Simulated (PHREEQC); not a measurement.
Part of a PHREEQC output (ion-association model, wateq4f.dat) (species under 1e-09 mol/kgw left out):

```
Initial solution 1.

-----------------------------Solution composition------------------------------

	Elements           Molality       Moles

	C(4)              6.050e-05   6.050e-05  Equilibrium with CO2(g)
	N(-3)             1.400e-01   1.400e-01
	Na                4.800e-04   4.800e-04
	S(-2)             1.400e-01   1.400e-01

----------------------------Description of solution----------------------------

                                       pH  =   7.227      Charge balance
                                       pe  =   4.000
                        Activity of water  =   0.995
                 Ionic strength (mol/kgw)  =   1.219e-01
                       Mass of water (kg)  =   1.000e+00
                 Total alkalinity (eq/kg)  =   1.405e-01
                       Total CO2 (mol/kg)  =   6.050e-05
                       Temperature (°C)  =  76.00
                  Electrical balance (eq)  =  -9.022e-11
 Percent error, 100*(Cat-|An|)/(Cat+|An|)  =  -0.00
                               Iterations  =  11
                                  Total H  = 1.117121e+02
                                  Total O  = 5.550640e+01

----------------------------Distribution of species----------------------------

                                               Log       Log       Log    mole V
   Species          Molality    Activity  Molality  Activity     Gamma  cm³/mol

   OH-             4.734e-06   3.430e-06    -5.325    -5.465    -0.140     (0)
   H+              7.392e-08   5.927e-08    -7.131    -7.227    -0.096      0.00
   H2O             5.551e+01   9.952e-01     1.744    -0.002     0.000     18.49
C(4)          6.050e-05
   HCO3-           5.521e-05   4.181e-05    -4.258    -4.379    -0.121     (0)
   CO2             5.118e-06   5.263e-06    -5.291    -5.279     0.012     (0)
   CO3-2           1.608e-07   5.289e-08    -6.794    -7.277    -0.483     (0)
   NaHCO3          8.226e-09   8.460e-09    -8.085    -8.073     0.012     (0)
   NaCO3-          4.209e-09   3.187e-09    -8.376    -8.497    -0.121     (0)
N(-3)         1.400e-01
   NH4+            1.214e-01   9.092e-02    -0.916    -1.041    -0.126     (0)
   NH3             1.855e-02   1.855e-02    -1.732    -1.732     0.000     (0)
Na            4.800e-04
   Na+             4.800e-04   3.598e-04    -3.319    -3.444    -0.125     (0)
   NaHCO3          8.226e-09   8.460e-09    -8.085    -8.073     0.012     (0)
   NaCO3-          4.209e-09   3.187e-09    -8.376    -8.497    -0.121     (0)
S(-2)         1.400e-01
   HS-             1.218e-01   8.829e-02    -0.914    -1.054    -0.140     (0)
   H2S             1.814e-02   1.866e-02    -1.741    -1.729     0.012     (0)
   S-2             1.117e-05   3.553e-06    -4.952    -5.449    -0.497     (0)

------------------------------Saturation indices-------------------------------

  Phase               SI** log IAP   log K(349 K,   1 atm)

  CO2(g)           -3.40     -5.28   -1.88  CO2
  H2(g)           -22.45    -25.79   -3.34  H2
  H2O(g)           -0.39     -0.00    0.38  H2O
  H2S(g)           -0.24     -1.73   -1.49  H2S
  Nahcolite        -7.67     -7.82   -0.15  NaHCO3
  Natron          -14.56    -14.19    0.37  Na2CO3:10H2O
  NH3(g)           -2.63     -1.73    0.90  NH3
  O2(g)           -23.64    -26.74   -3.10  O2
  Sulfur           16.73      2.55  -14.18  S
  Thermonatrite   -13.99    -14.17   -0.17  Na2CO3:H2O
  Trona           -19.27    -21.99   -2.72  NaHCO3:Na2CO3:2H2O

**For a gas, SI = log10(fugacity). Fugacity = pressure * phi / 1 atm.
  For ideal gases, phi = 1.
```

Q: What share of the N does its main species hold, and what mean charge does dissolved N carry?

A: NH4+ holds 87 % of the N; over all its species the charge per N is 0.87.

No solid was allowed to form. Species that the database lacks are ignored. Away from 25 °C the constants follow the database's enthalpies or fits; those with neither stay at their 25 °C values. The polysulfide entries of wateq4f.dat were taken out for this run. Rows of some solids may be left out of the saturation table. The pe isn't typed and stays at its default of 4, so the indices of metals, sulfur and redox gases mean little. Solids whose constants lack an enthalpy keep their 25 °C log K in the table.
